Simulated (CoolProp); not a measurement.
A single-stage vapour-compression cycle with R1234yf: evaporating at 266.15 K (dew point), condensing at 326.15 K (bubble point), superheat 2 K, subcooling 2 K, compressor efficiency 0.9, no pressure losses. Each further row changes one setting.

Computed with CoolProp (reference Helmholtz-energy equation of state, Lemmon 2022).

```csv
case,cooling COP,pressure ratio,discharge temperature (K),refrigerating effect (kJ/kg),volumetric capacity (kJ/m³)
as stated,?,5.65,327.2,89.1,1230
evaporating temperature 271.15 K,?,?,327.1,92.5,1510
condensing temperature 321.15 K,?,?,322.2,96.7,1330
subcooling 7 K,?,5.65,327.2,96.8,?
superheat 12 K,?,5.65,336.1,98.1,1290
compressor efficiency 0.8,2.31,5.65,330.6,89.1,1230
```

Problem. What belongs in the gaps?

Solution. 
- as stated, cooling COP: 2.60
- evaporating temperature 271.15 K, cooling COP: 3.00
- evaporating temperature 271.15 K, pressure ratio: 4.74
- condensing temperature 321.15 K, cooling COP: 3.01
- condensing temperature 321.15 K, pressure ratio: 5.02
- subcooling 7 K, cooling COP: 2.82
- subcooling 7 K, volumetric capacity (kJ/m³): 1340
- superheat 12 K, cooling COP: 2.70
